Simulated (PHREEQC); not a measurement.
## Acid mine or pickling water: an equilibrium model

A made-up water analysis in mg/L, 25 °C, pH 3.16, pe 9.6: Na 97.1; K 25.9; Ca 235; Mg 34.5; Cl 176; S(6) as SO4 746; Fe(3) 0.3; Si as SiO2 19.3; Ba 0.972; Br 0.937; Pb 1.48.

Valence states are taken as typed.

All values are PHREEQC results (ion-association model, wateq4f.dat), not measurements.

This is a speciation only: nothing precipitates in the calculation.

What ionic strength, charge-balance error does the model give?

ionic strength 0.0275 mol/kgw; charge-balance error 0.1 %.

In which forms is S present?

SO4-2 72 %, CaSO4 19 %, MgSO4 5.1 %, HSO4- 3.1 %, NaSO4- 0.8 % of the S.

Saturation is exceeded, for instance for Barite, Hematite (slow to form); the values hold only as long as no solid forms.
